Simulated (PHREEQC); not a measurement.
PHREEQC input (ion-association model, wateq4f.dat):

```
SOLUTION 1
  temp 25
  units mmol/kgw
  pH 7 charge
  Se(4) 7.4
  Na 15.04
  Cl 11.24
END
```

Output (species under 1e-10 mol/kgw left out):

```
Initial solution 1.

-----------------------------Solution composition------------------------------

	Elements           Molality       Moles

	Cl                1.124e-02   1.124e-02
	Na                1.504e-02   1.504e-02
	Se(4)             7.400e-03   7.400e-03

----------------------------Description of solution----------------------------

                                       pH  =   2.994      Charge balance
                                       pe  =   4.000
                        Activity of water  =   0.999
                 Ionic strength (mol/kgw)  =   1.617e-02
                       Mass of water (kg)  =   1.000e+00
                 Total alkalinity (eq/kg)  =  -1.100e-02
                       Temperature (°C)  =  25.00
                  Electrical balance (eq)  =  -9.468e-13
 Percent error, 100*(Cat-|An|)/(Cat+|An|)  =  -0.00
                               Iterations  =   6
                                  Total H  = 1.110234e+02
                                  Total O  = 5.552842e+01

----------------------------Distribution of species----------------------------

                                               Log       Log       Log    mole V
   Species          Molality    Activity  Molality  Activity     Gamma  cm³/mol

   H+              1.131e-03   1.015e-03    -2.947    -2.994    -0.047      0.00
   H2O             5.551e+01   9.994e-01     1.744    -0.000     0.000     18.07
Cl            1.124e-02
   Cl-             1.124e-02   9.872e-03    -1.949    -2.006    -0.056     (0)
Na            1.504e-02
   Na+             1.504e-02   1.327e-02    -1.823    -1.877    -0.054     (0)
Se(4)         7.400e-03
   HSeO3-          4.931e-03   4.344e-03    -2.307    -2.362    -0.055     (0)
   H2SeO3          2.469e-03   2.478e-03    -2.607    -2.606     0.002     (0)
   SeO3-2          2.248e-08   1.354e-08    -7.648    -7.868    -0.220     (0)

------------------------------Saturation indices-------------------------------

  Phase               SI** log IAP   log K(298 K,   1 atm)

  H2(g)           -13.99    -17.14   -3.15  H2
  H2O(g)           -1.51     -0.00    1.51  H2O
  Halite           -5.46     -3.88    1.58  NaCl
  O2(g)           -55.21    -58.11   -2.89  O2
  SeO2             -5.48    -13.86   -8.38  SeO2

**For a gas, SI = log10(fugacity). Fugacity = pressure * phi / 1 atm.
  For ideal gases, phi = 1.
```

This is a speciation only: nothing precipitates in the calculation. Species that the database lacks are ignored. Rows of some solids may be left out of the saturation table. The pe isn't typed and stays at its default of 4, so the indices of metals, sulfur and redox gases mean little.
